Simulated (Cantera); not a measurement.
Predominance diagram of Li at 727 °C against the partial pressures of N2 and Cl2 (log10, bar). Cantera with NASA thermochemical tables; ideal gases at 1 bar, condensed phases pure. Candidates: Li(l), LiCl(l), Li3N(s). Only these pure phases compete in this equilibrium. 

**Question.** Which phase is stable at these pairs, and which metal-bearing vapour leads over it? (-2.6, -21); (-2.6, -27); (-9.7, -15); (1, -6); (-7.9, -6); (-1.7, -12); (-1.7, -27)

**Answer.** 
```tsv
log p(N2)	log p(Cl2)	phase	chief vapour	log p (bar)
-2.6	-21	LiCl(l)	Li2Cl2	-3.5
-2.6	-27	LiCl(l)	Li2Cl2	-3.5
-9.7	-15	LiCl(l)	Li2Cl2	-3.5
1	-6	LiCl(l)	Li2Cl2	-3.5
-7.9	-6	LiCl(l)	Li2Cl2	-3.5
-1.7	-12	LiCl(l)	Li2Cl2	-3.5
-1.7	-27	LiCl(l)	Li2Cl2	-3.5
```
